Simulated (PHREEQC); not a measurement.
K2CO3 is added in steps, without added water, to 1 kg of water holding 0.0015 mol/kgw H4SiO4, at 35 °C. Oxygen is held at 0.21 atm. No CO2 enters from the air. Solids allowed: SiO2(a). Others were left out.

Base run: PHREEQC, ion-association model, wateq4f.dat. Each further column changes one thing. The table gives pH.

```csv
K2CO3 added (mol),base,H4SiO4 from 0.0015 to 0.00135 mol/kgw,H4SiO4 from 0.0015 to 0.00165 mol/kgw,temperature from 35 to 10 °C,no solid may form
0,6.24,6.26,6.22,6.46,6.24
0.0001172,8.57,8.61,8.53,8.98,8.57
0.0002109,8.84,8.88,8.80,9.24,8.84
0.0003281,9.05,9.09,9.00,9.45,9.05
0.0004219,9.17,9.22,9.12,9.57,9.17
0.0005391,9.29,9.34,9.24,9.69,9.29
0.0006328,9.37,9.42,9.33,9.77,9.37
0.00075,9.46,9.51,9.41,9.85,9.46
```

 Away from 25 °C the constants follow the database's enthalpies or fits; those with neither stay at their 25 °C values.
